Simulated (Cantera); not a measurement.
Input (Python, Cantera) and output of one run.

```python
import numpy as np
import cantera as ct

gas_names = """
    O2 N2
""".split()
cond_names = """
    AL(cr) ALN(s) AL2O3(a)
""".split()


def load(file, names, dense=False):
    # The tables refer to 1 bar. Condensed volumes are neglected.
    table = {s.name: s for s in ct.Species.list_from_file(file)}
    out = []
    for n in names:
        d = dict(table[n].input_data)
        d["thermo"] = dict(d["thermo"], **{"reference-pressure": 1e5})
        if dense:
            d["equation-of-state"] = {"model": "constant-volume", "density": "1e6 g/cm^3"}
        out.append(ct.Species.from_dict(d))
    return out


species = {s.name: s for s in load("nasa_gas.yaml", gas_names) + load("nasa_condensed.yaml", cond_names)}
T = 625
g = {n: (s.thermo.h(T) - T * s.thermo.s(T)) / (ct.gas_constant * T * np.log(10)) for n, s in species.items()}
valid = cond_names  # the entries whose range holds T


def stable(la, lb):
    # potentials (over RT ln 10) of the two non-metals from log10 p(O2) and log10 p(N2) in bar
    mu = {}
    mu["O"] = (g["O2"] + la) / 2
    mu["N"] = (g["N2"] + lb) / 2
    cost = {}
    for n in valid:
        c = species[n].composition
        cost[n] = (g[n] - sum(c.get(e, 0) * m for e, m in mu.items())) / c["Al"]
    return min(cost, key=cost.get)


results = []
for lb in [1, -1.3, -3.6, -5.9, -8.2, -10.5, -12.8, -15.1, -17.4, -19.7, -22]:
    row = [stable(la, lb) for la in [-64, -61, -58.1, -55.1, -52.2, -49.2, -46.3, -43.3, -40.4, -37.4, -34.5, -31.5, -28.5, -25.6, -22.6, -19.7, -16.7, -13.8, -10.8, -7.9, -4.9, -2, 1]]
    results.append(row)
    print(f"{lb:6.1f}  " + " ".join(f"{valid.index(n):x}" for n in row))
print("key: " + ", ".join(f"{i:x} {n}" for i, n in enumerate(valid)))
```

It prints:

```
   1.0  1 1 1 1 2 2 2 2 2 2 2 2 2 2 2 2 2 2 2 2 2 2 2
  -1.3  1 1 1 2 2 2 2 2 2 2 2 2 2 2 2 2 2 2 2 2 2 2 2
  -3.6  1 1 1 2 2 2 2 2 2 2 2 2 2 2 2 2 2 2 2 2 2 2 2
  -5.9  1 1 2 2 2 2 2 2 2 2 2 2 2 2 2 2 2 2 2 2 2 2 2
  -8.2  1 1 2 2 2 2 2 2 2 2 2 2 2 2 2 2 2 2 2 2 2 2 2
 -10.5  1 2 2 2 2 2 2 2 2 2 2 2 2 2 2 2 2 2 2 2 2 2 2
 -12.8  1 2 2 2 2 2 2 2 2 2 2 2 2 2 2 2 2 2 2 2 2 2 2
 -15.1  2 2 2 2 2 2 2 2 2 2 2 2 2 2 2 2 2 2 2 2 2 2 2
 -17.4  2 2 2 2 2 2 2 2 2 2 2 2 2 2 2 2 2 2 2 2 2 2 2
 -19.7  2 2 2 2 2 2 2 2 2 2 2 2 2 2 2 2 2 2 2 2 2 2 2
 -22.0  2 2 2 2 2 2 2 2 2 2 2 2 2 2 2 2 2 2 2 2 2 2 2
key: 0 AL(cr), 1 ALN(s), 2 AL2O3(a)
```

Cantera with NASA thermochemical tables; ideal gases at 1 bar, condensed phases pure.
